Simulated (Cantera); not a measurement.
An adiabatic, constant-volume homogeneous reactor starts with C₂H₄ : O₂ : N₂ = 1 : 1.58 : 5.94 (molar parts), equivalence ratio 1.9, at 1450 K and 1350 Torr. Integrator tolerance rtol = 1e-08.

Detailed kinetics in Cantera: GRI-Mech 3.0 (53 species, 325 reactions). GRI-Mech 3.0 was tuned for natural gas; its chemistry of ethylene as a main component is partial and can be far from experiment. Above 3000 K some thermodynamic fits are extrapolated.

### Question
What does this change do: 0.15 parts H2O added?

### Answer
```tsv
quantity	before	after
time of steepest temperature rise	21.9 µs	21.4 µs
temperature at 1.00 s	3059 K	3033 K
equilibrium temperature	3059 K	3033 K
x(C₂H₄) at 1.00 s	<1e-12 (gas-phase equilibrium <1e-12)	<1e-12 (gas-phase equilibrium <1e-12)
x(O₂) at 1.00 s	0.000471 (gas-phase equilibrium 0.000471)	0.000499 (gas-phase equilibrium 0.000499)
x(HCO) at 1.00 s	1.61e-6 (gas-phase equilibrium 1.61e-6)	1.49e-6 (gas-phase equilibrium 1.49e-6)
x(NO) at 1.00 s	0.00209 (gas-phase equilibrium 0.00209)	0.00208 (gas-phase equilibrium 0.00208)
x(C₂H₂) at 1.00 s	<1e-12 (gas-phase equilibrium <1e-12)	<1e-12 (gas-phase equilibrium <1e-12)
x(H₂O) at 1.00 s	0.0818 (gas-phase equilibrium 0.0818)	0.0928 (gas-phase equilibrium 0.0928)
x(O) at 1.00 s	0.00142 (gas-phase equilibrium 0.00142)	0.00135 (gas-phase equilibrium 0.00135)
```

### Question
What does this change do: 0.074 parts H2 added?

### Answer
```tsv
quantity	before	after
time of steepest temperature rise	21.9 µs	18.7 µs
temperature at 1.00 s	3059 K	3052 K
equilibrium temperature	3059 K	3052 K
x(C₂H₄) at 1.00 s	<1e-12 (gas-phase equilibrium <1e-12)	<1e-12 (gas-phase equilibrium <1e-12)
x(O₂) at 1.00 s	0.000471 (gas-phase equilibrium 0.000471)	0.000414 (gas-phase equilibrium 0.000414)
x(HCO) at 1.00 s	1.61e-6 (gas-phase equilibrium 1.61e-6)	1.62e-6 (gas-phase equilibrium 1.62e-6)
x(NO) at 1.00 s	0.00209 (gas-phase equilibrium 0.00209)	0.00194 (gas-phase equilibrium 0.00194)
x(C₂H₂) at 1.00 s	<1e-12 (gas-phase equilibrium <1e-12)	<1e-12 (gas-phase equilibrium <1e-12)
x(H₂O) at 1.00 s	0.0818 (gas-phase equilibrium 0.0818)	0.0826 (gas-phase equilibrium 0.0826)
x(O) at 1.00 s	0.00142 (gas-phase equilibrium 0.00142)	0.00130 (gas-phase equilibrium 0.00130)
```
